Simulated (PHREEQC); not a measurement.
Dissolve 1.2 mmol/kgw H2SiF6 at 25 °C. Closed to the air; pH follows from the charge balance.

Equilibrium calculation in PHREEQC: ion-association model, phreeqc.dat.

### Question
Give the saturation index SI = log(IAP/K) of SiO2(a) (SiO2), Quartz (SiO2), before anything precipitates. Which could form?

### Answer
SiO2(a) -0.66; Quartz +0.61. Supersaturated: Quartz. (pH 2.68.)

SiF6-2 is the database's only silicon fluoride.

A positive SI says that a solid can form, not how fast.
